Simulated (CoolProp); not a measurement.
The fluid at 293.15 K and 0.0145 MPa is compressed adiabatically to 0.0381 MPa with isentropic efficiency 0.7. The same conditions are run with several fluids, on thermodynamics alone (safety and materials aside).

Computed with CoolProp (reference Helmholtz-energy equation of state of each fluid (acetone: Lemmon 2006; isobutene: Lemmon 2005; n-perfluorobutane: Gao 2022; ethane: Bücker 2006; ammonia: Gao 2020)).

Task: Rank acetone, isobutene, n-perfluorobutane, ethane, ammonia by work (kJ/kg), highest first.

Result: ammonia (221), ethane (120), isobutene (62.4), acetone (60.2), n-perfluorobutane (14.3)

```csv
fluid,final temperature (K),final density (kg/m³)
acetone,338.8,0.799
isobutene,331.5,0.781
n-perfluorobutane,309.9,3.56
ethane,358.1,0.385
ammonia,395.1,0.198
```
